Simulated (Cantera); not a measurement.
Standard-state values (1 bar) from the NASA 1993 polynomials, evaluated with Cantera. Values are per mole of reaction as written; species without (g) are pure solids or liquids, kept so even where they would boil at 1 bar. NbO: taken at fixed stoichiometry.

4 NbO2 + H2O2(g) ⇌ H2(g) + 2 Nb2O5, with ΔH° = -482.9 kJ and ΔS° = -47.0 J/K at 300 K.

**Question.** How far is the shortcut ΔG° ≈ ΔH°(300 K) − T·ΔS°(300 K) from the full temperature-dependent value at 1950, 2025, 2100, 2175, 2250, 2325, 2400, 2475, 2550, 2625 K?

**Answer.** 
```
T (K)  shortcut (kJ)  full (kJ)  difference (kJ)  difference in log10 K   condensed phases
-----  -------------  ---------  ---------------  ---------------------  -----------------
1950          -391.4     -407.1             15.7                  -0.42  NbO2(s), Nb2O5(l)
2025          -387.8     -412.1             24.3                  -0.63  NbO2(s), Nb2O5(l)
2100          -384.3     -417.5             33.1                  -0.82  NbO2(s), Nb2O5(l)
2175          -380.8     -423.1             42.3                  -1.02  NbO2(s), Nb2O5(l)
2250          -377.3     -416.3             39.0                  -0.91  NbO2(l), Nb2O5(l)
2325          -373.7     -409.7             35.9                  -0.81  NbO2(l), Nb2O5(l)
2400          -370.2     -403.2             33.0                  -0.72  NbO2(l), Nb2O5(l)
2475          -366.7     -396.9             30.2                  -0.64  NbO2(l), Nb2O5(l)
2550          -363.2     -390.7             27.5                  -0.56  NbO2(l), Nb2O5(l)
2625          -359.7     -384.7             25.0                  -0.50  NbO2(l), Nb2O5(l)
```
The shortcut ignores heat capacities and the phase changes listed.
